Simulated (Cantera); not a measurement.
What does this Cantera script print?

```python
import numpy as np
import cantera as ct

gas_names = """
    TiCL4 H HCL
""".split()
cond_names = """
    TiCL2(s)
""".split()


def load(file, names, dense=False):
    # The tables refer to 1 bar. Condensed volumes are neglected.
    table = {s.name: s for s in ct.Species.list_from_file(file)}
    out = []
    for n in names:
        d = dict(table[n].input_data)
        d["thermo"] = dict(d["thermo"], **{"reference-pressure": 1e5})
        if dense:
            d["equation-of-state"] = {"model": "constant-volume", "density": "1e6 g/cm^3"}
        out.append(ct.Species.from_dict(d))
    return out


species = {s.name: s for s in load("nasa_gas.yaml", gas_names) + load("nasa_condensed.yaml", cond_names)}
# Each term lists the table entries of one substance; the one whose range holds T is used.
reactions = {
    'TiCl4(g) + 2 H(g) = TiCl2 + 2 HCl(g)':
        [(-1, ['TiCL4']), (-2, ['H']), (1, ['TiCL2(s)']), (2, ['HCL'])],
}


def pick(names, T):
    return next(species[n] for n in names if species[n].thermo.min_temp <= T <= species[n].thermo.max_temp)


results = []
for label, terms in reactions.items():
    print(label)
    print("     T/K   dH/kJ  dS/(J/K)   dG/kJ   log10 K")
    for T in [300, 598, 673, 748, 823, 898, 973, 1048]:
        used = [(nu, pick(names, T)) for nu, names in terms]
        dH = sum(nu * s.thermo.h(T) for nu, s in used) / 1e6
        dS = sum(nu * s.thermo.s(T) for nu, s in used) / 1e3
        dG = dH - T * dS / 1e3
        logK = -dG * 1e6 / (ct.gas_constant * T * np.log(10))
        results.append((label, T, dH, dS, dG, logK, [s.name for _, s in used]))
        print(f"{T:8g} {dH:8.1f} {dS:8.1f} {dG:8.1f} {logK:8.2f}")
```

Result:

```
TiCl4(g) + 2 H(g) = TiCl2 + 2 HCl(g)
     T/K   dH/kJ  dS/(J/K)   dG/kJ   log10 K
     300   -372.9   -123.3   -336.0    58.49
     598   -375.8   -129.9   -298.1    26.04
     673   -376.4   -130.9   -288.3    22.38
     748   -376.9   -131.6   -278.5    19.45
     823   -377.2   -132.0   -268.6    17.05
     898   -377.5   -132.3   -258.7    15.05
     973   -377.5   -132.3   -248.8    13.35
    1048   -377.4   -132.3   -238.8    11.90
```

Standard-state values (1 bar) from the NASA 1993 polynomials, evaluated with Cantera. Condensed species are held in their standard states even where they would react or evaporate.
